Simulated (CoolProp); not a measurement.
Properties of CF3OCH3 (HFE-143m) along the isotherm 416.9 K.

Computed with CoolProp (reference Helmholtz-energy equation of state, Akasaka 2012).

```tsv
p (MPa)	phase	density (kg/m³)	Joule-Thomson coefficient (K/MPa)	expansivity (1/kK)	fugacity coefficient
0.514	gas	15.41	8.299	2.749	0.9637
1.03	gas	32.18	8.503	3.170	0.9279
1.54	gas	50.29	8.724	…	0.8932
2.06	gas	70.69	8.970	4.315	0.8585
2.57	gas	93.06	9.230	5.112	0.8250
3.09	gas	118.9	9.506	6.175	0.7914
3.6	gas	148.3	9.766	7.578	0.7589
4.11	supercritical	…	9.969	9.513	0.7270
4.63	supercritical	225.5	10.01	12.26	0.6949
5.14	supercritical	276.8	9.682	15.75	0.6640
5.66	supercritical	…	8.780	19.21	0.6333
6.17	supercritical	…	7.439	…	0.6044
6.69	supercritical	470.4	6.011	19.50	0.5769
7.2	supercritical	524.3	4.813	17.05	0.5521
```

Q: Some entries are withheld; supply them.

A: 
- 1.54, expansivity (1/kK): 3.675
- 4.11, density (kg/m³): 182.9
- 5.66, density (kg/m³): 339.3
- 6.17, density (kg/m³): 405.9
- 6.17, expansivity (1/kK): 20.63
